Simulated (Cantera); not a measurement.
Charge: 1 mol Si(CH₃)₄, 0.084 mol HCl, 1400 mol H₂.

Equilibrium computed with Cantera from the NASA thermochemical tables; the gas is ideal and each condensed phase is pure. Candidate condensed phases: C, C₆H₆, C₇H₈, C₈H₁₈, Si, SiC; 109 gas species. The tables' values for SiCl₃ are old estimates. Kinetics and transport are ignored.

Stable condensed phases, one row left out:

```
T in °C \ P in Pa
            100    200    400    790   1600   3200   6300  13000  25000  50000 100000
   2327       A      A      A      A      A      A      A      A      A      A      A
   2177       A      A      A      A      A      A      A      A      A      A      A
   2027       A      A      A      A      A      A      A      A      A      A      B
   1877       A      A      A      A      A      A      B      B      B      B      B
   1727       C      C      D      D      D      D      D      D      D      D      D
   1577       D      D      D      D      D      D      D      D      D      D      D
   1427       D      D      D      D      D      D      D      D      D      D      D
   1277       D      D      D      D      D      D      D      D      D      D      D
   1127       D      D      D      D      D      D      D      D      D      B      B
    977       D      D      D      D      D      D      D      D      B      B      B
    677       D      D      D      D      B      B      B      B      B      B      B
```

A: gas only; B: SiC; C: C; D: C + SiC.

**Question.** Give the row for 827 °C.

**Answer.** 100: C + SiC; 200: C + SiC; 400: C + SiC; 790: C + SiC; 1600: C + SiC; 3200: C + SiC; 6300: SiC; 13000: SiC; 25000: SiC; 50000: SiC; 100000: SiC.
